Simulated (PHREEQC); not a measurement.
Predominance of Fe at 40 °C: total Fe 7e-06 mol/kgw, in an inert sodium salt; pH is set by adding NaOH or an inert acid, and the ionic strength runs from 0.10 to 0.56 mol/kgw over the map. No CO2 enters from the air. The second axis is pe, inside the stability field of water, with full redox equilibrium. Solids allowed: Hematite, Magnetite. Others were left out.  Each point names the form that holds most of the Fe.

All values are PHREEQC results (ion-association model, wateq4f.dat), not measurements.

**Question.** Which form predominates at each of these points? (1) pH 2, pe 2 (Eh 0.12 V); (2) pH 2, pe 3.5 (Eh 0.22 V); (3) pH 13, pe -11.5 (Eh -0.71 V); (4) pH 11, pe -4 (Eh -0.25 V); (5) pH 3, pe 12.5 (Eh 0.78 V); (6) pH 10, pe -8.5 (Eh -0.53 V).

**Answer.** (1) Fe+2; (2) Fe+2; (3) Magnetite (solid); (4) Hematite (solid); (5) Hematite (solid); (6) Magnetite (solid).

Phases and species missing from the database can't appear, and slow reactions may keep a real system off this map. At this temperature some constants are extrapolated from 25 °C, and those without enthalpy data are left unchanged. Solid Fe(OH)2 and iron metal are not in the database.
